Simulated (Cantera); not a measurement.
**Adiabatic ignition**

An adiabatic, constant-pressure homogeneous reactor starts with 5.93 % CH₄, 1.66 % C₂H₆, 19.4 % O₂, 72.9 % N₂, 0.130 % CO₂, at 1375 K and 25.0 bar.

Computed with Cantera and GRI-Mech 3.0 (53 species, 325 reactions). The pressure lies above the range GRI-Mech 3.0 was tuned for (to about 10 atm).

```
t (s)     T (K)   x CH₄   x C₂H₆    x O₂   x CH₂CO      x NO    x H₂O₂      x O
--------  -----  ------  -------  ------  --------  --------  --------  -------
4.00e-6    1375  0.0593   0.0166   0.194  4.13e-10    <1e-12   3.32e-7  9.53e-9
9.10e-6    1375  0.0592   0.0165   0.194   1.44e-8    <1e-12   2.93e-6  2.85e-8
2.07e-5    1377  0.0589   0.0160   0.193   1.23e-6    <1e-12   3.01e-5  1.56e-7
4.72e-5    1532  0.0440  0.00546   0.168  0.000935  3.03e-10  0.000198  8.87e-6
0.000107   2859  <1e-12   <1e-12  0.0232    <1e-12   0.00373   1.60e-6  0.00209
0.000244   2850  <1e-12   <1e-12  0.0210    <1e-12   0.00874   1.50e-6  0.00192
0.000556   2845  <1e-12   <1e-12  0.0200    <1e-12    0.0112   1.46e-6  0.00184
0.00126    2845  <1e-12   <1e-12  0.0199    <1e-12    0.0114   1.45e-6  0.00183
0.00288    2845  <1e-12   <1e-12  0.0199    <1e-12    0.0114   1.45e-6  0.00183
0.00655    2845  <1e-12   <1e-12  0.0199    <1e-12    0.0114   1.45e-6  0.00183
0.0149     2845  <1e-12   <1e-12  0.0199    <1e-12    0.0114   1.45e-6  0.00183
0.0339     2845  <1e-12   <1e-12  0.0199    <1e-12    0.0114   1.45e-6  0.00183
0.0772     2845  <1e-12   <1e-12  0.0199    <1e-12    0.0114   1.45e-6  0.00183
0.176      2845  <1e-12   <1e-12  0.0199    <1e-12    0.0114   1.45e-6  0.00183
0.400      2845  <1e-12   <1e-12  0.0199    <1e-12    0.0114   1.45e-6  0.00183
```
x: mole fraction; the columns are a selection and need not sum to one.

```
Property                                                          Result
---------------------------------  -------------------------------------
time of steepest temperature rise                                52.1 µs
temperature at 0.400 s                                            2845 K
equilibrium temperature                                           2845 K
x(CH₄) at 0.400 s                  <1e-12 (gas-phase equilibrium <1e-12)
x(C₂H₆) at 0.400 s                 <1e-12 (gas-phase equilibrium <1e-12)
x(O₂) at 0.400 s                   0.0199 (gas-phase equilibrium 0.0199)
```
